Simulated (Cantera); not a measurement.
# Reactions in the system Ba-F-H-N

Standard-state values (1 bar) from the NASA 1993 polynomials, evaluated with Cantera. Values are per mole of reaction as written; species without (g) are pure solids or liquids, kept so even where they would boil at 1 bar.

2 NF3(g) + 3 Ba + 3 H2(g) ⇌ 2 NH3(g) + 3 BaF2

```tsv
T (K)	ΔH° (kJ)	ΔS° (J/K)	ΔG° (kJ)	log10 K	condensed phases
300	-3454.0	-426.2	-3326.2	579.12	Ba(s), BaF2(s)
773	-3452.4	-422.6	-3125.8	211.22	Ba(s), BaF2(s)
848	-3451.8	-421.8	-3094.1	190.58	Ba(s), BaF2(s)
923	-3450.9	-420.8	-3062.5	173.31	Ba(s), BaF2(s)
998	-3449.8	-419.6	-3031.0	158.63	Ba(s), BaF2(s)
1073	-3470.3	-440.3	-2997.9	145.94	Ba(l), BaF2(s)
1148	-3463.9	-434.5	-2965.0	134.91	Ba(l), BaF2(s)
1223	-3455.0	-427.1	-2932.7	125.25	Ba(l), BaF2(s)
1298	-3444.8	-419.0	-2901.0	116.74	Ba(l), BaF2(s)
1373	-3434.7	-411.4	-2869.9	109.18	Ba(l), BaF2(s)
```
